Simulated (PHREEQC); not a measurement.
A solution holds 0.0062 mol KH2PO4, 0.0019 mol Na2CO3 and 0.067 mol NaCl per kg of water, at 25 °C. Closed to the air; pH follows from the charge balance.

All values are PHREEQC results (ion-association model, phreeqc.dat), not measurements.

```
Quantity                       Value
--------------------  --------------
pH                              6.68
ionic strength        0.0791 mol/kgw
specific conductance      8020 µS/cm
density                  1.001 g/cm³
total alkalinity         3.80 meq/kg
```

```tsv
species	molality	activity	log γ
Na+	0.0706	0.0564	-0.098
Cl-	0.0670	0.0525	-0.106
K+	0.00619	0.00483	-0.107
H2PO4-	0.00380	0.00305	-0.096
HPO4-2	0.00226	0.000917	-0.392
HCO3-	0.00136	0.00110	-0.096
CO2	0.000500	0.000509	0.008
NaHPO4-	0.000126	0.000101	-0.096
NaHCO3	3.41e-5	3.47e-5	0.008
KHPO4-	1.08e-5	8.64e-6	-0.096
CO3-2	6.00e-7	2.49e-7	-0.383
NaCO3-	3.29e-7	2.61e-7	-0.100
H+	2.47e-7	2.07e-7	-0.078
H3PO4	9.10e-8	9.27e-8	0.008
OH-	6.28e-8	4.89e-8	-0.108
PO4-3	1.75e-8	2.00e-9	-0.943
```

Precipitation was switched off in this run.
